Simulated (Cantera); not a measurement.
An isothermal, constant-pressure homogeneous reactor starts with 15.4 % CH₄, 74.1 % CO₂, 7.25 % H₂, 3.24 % N₂, at 1998 K and 100.0 Torr.

Detailed kinetics in Cantera: GRI-Mech 3.0 (53 species, 325 reactions).

x: mole fraction; the columns are a selection and need not sum to one.

```
t (s)        x CH₄  x CO₂    x H₂     x CH₂      x CO    x CH₃    x H₂O₂
--------  --------  -----  ------  --------  --------  -------  --------
4.00e-5      0.153  0.740  0.0730   5.79e-7  0.000170      ___    <1e-12
0.000100     0.150  0.738  0.0739   2.96e-6  0.000851      ___    <1e-12
0.000250     0.138  0.729  0.0797   1.05e-5   0.00538  0.00660  2.43e-12
0.000626    0.0987  0.683   0.108   1.53e-5    0.0292  0.00678  7.34e-12
0.00157     0.0504  0.587   0.124   1.21e-5    0.0930      ___  1.84e-11
0.00392     0.0166  0.458  0.0846   9.62e-6     0.202      ___  4.78e-11
0.00980    0.00331  0.355  0.0512   8.14e-6     0.305      ___  1.15e-10
0.0245     0.00182  0.290  0.0651   4.28e-6     0.382      ___  9.87e-11
0.0613    0.000515  0.247  0.0807   8.13e-7     0.435      ___  7.30e-11
0.153      2.23e-7  0.241  0.0834  6.92e-10     0.443      ___  1.49e-10
0.383     1.02e-12  0.241  0.0833    <1e-12     0.443   <1e-12  2.68e-10
0.959     1.01e-12  0.241  0.0833    <1e-12     0.443   <1e-12  2.71e-10
2.40      1.01e-12  0.241  0.0833    <1e-12     0.443   <1e-12  2.71e-10
6.00      1.01e-12  0.241  0.0833    <1e-12     0.443   <1e-12  2.71e-10
```

Q: Some entries are withheld; supply them.

A: 
- 4.00e-5, x CH₃: 0.00138
- 0.000100, x CH₃: 0.00330
- 0.00157, x CH₃: 0.00384
- 0.00392, x CH₃: 0.00166
- 0.00980, x CH₃: 0.000560
- 0.0245, x CH₃: 0.000304
- 0.0613, x CH₃: 7.57e-5
- 0.153, x CH₃: 4.82e-8
